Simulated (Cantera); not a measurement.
Input (Python, Cantera) and output of one run.

```python
import numpy as np
import cantera as ct

gas_names = """
    N2 N2O
""".split()
cond_names = """
    Nb2O5(s) Nb2O5(L) NbO(s) NbO(L)
""".split()


# ... load() reads the species with a 1 bar reference pressure and builds the phases ...
species = {s.name: s for s in load("nasa_gas.yaml", gas_names) + load("nasa_condensed.yaml", cond_names)}
# Each term lists the table entries of one substance; the one whose range holds T is used.
reactions = {
    '3 N2(g) + Nb2O5 = 3 N2O(g) + 2 NbO':
        [(-3, ['N2']), (-1, ['Nb2O5(s)', 'Nb2O5(L)']), (3, ['N2O']), (2, ['NbO(s)', 'NbO(L)'])],
}


def pick(names, T):
    return next(species[n] for n in names if species[n].thermo.min_temp <= T <= species[n].thermo.max_temp)


results = []
for label, terms in reactions.items():
    print(label)
    print("     T/K   dH/kJ  dS/(J/K)   dG/kJ   log10 K")
    for T in [1298, 1498, 1698, 1898, 2098, 2298, 2498, 2698, 2898]:
        used = [(nu, pick(names, T)) for nu, names in terms]
        dH = sum(nu * s.thermo.h(T) for nu, s in used) / 1e6
        dS = sum(nu * s.thermo.s(T) for nu, s in used) / 1e3
        dG = dH - T * dS / 1e3
        logK = -dG * 1e6 / (ct.gas_constant * T * np.log(10))
        results.append((label, T, dH, dS, dG, logK, [s.name for _, s in used]))
        print(f"{T:8g} {dH:8.1f} {dS:8.1f} {dG:8.1f} {logK:8.2f}")
```

Output:

```
3 N2(g) + Nb2O5 = 3 N2O(g) + 2 NbO
     T/K   dH/kJ  dS/(J/K)   dG/kJ   log10 K
    1298   1296.3     23.7   1265.5   -50.93
    1498   1296.6     23.9   1260.7   -43.96
    1698   1297.6     24.6   1255.9   -38.63
    1898   1188.6    -36.4   1257.7   -34.61
    2098   1179.5    -41.0   1265.4   -31.51
    2298   1342.0     32.5   1267.2   -28.80
    2498   1334.1     29.2   1261.1   -26.37
    2698   1326.3     26.2   1255.5   -24.31
    2898   1318.5     23.5   1250.5   -22.54
```

Cantera with NASA thermochemical tables; ideal gases at 1 bar, condensed phases pure. NbO: taken at fixed stoichiometry. Condensed species are held in their standard states even where they would react or evaporate.
